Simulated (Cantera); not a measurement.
# Reactions in the system Cs-H-N-O

Standard-state values (1 bar) from the NASA 1993 polynomials, evaluated with Cantera. Values are per mole of reaction as written; species without (g) are pure solids or liquids, kept so even where they would boil at 1 bar.

3 NH3(g) + 5 O3(g) + 9 Cs(g) ⇌ 9 CsOH + 3 NO2(g)

```csv
T (K),ΔH° (kJ),ΔS° (J/K),ΔG° (kJ),log10 K,condensed phases
300,-4907.2,-1743.1,-4384.2,763.35,CsOH(s)
1073,-4583.3,-1176.8,-3320.6,161.65,CsOH(l)
1098,-4576.9,-1170.9,-3291.3,156.57,CsOH(l)
1123,-4570.5,-1165.1,-3262.1,151.73,CsOH(l)
1148,-4564.1,-1159.5,-3233.0,147.10,CsOH(l)
1173,-4557.8,-1154.0,-3204.1,142.68,CsOH(l)
1198,-4551.5,-1148.7,-3175.3,138.45,CsOH(l)
1223,-4545.2,-1143.5,-3146.7,134.39,CsOH(l)
1248,-4538.9,-1138.4,-3118.1,130.51,CsOH(l)
1273,-4532.7,-1133.5,-3089.7,126.78,CsOH(l)
1298,-4526.5,-1128.7,-3061.5,123.20,CsOH(l)
```
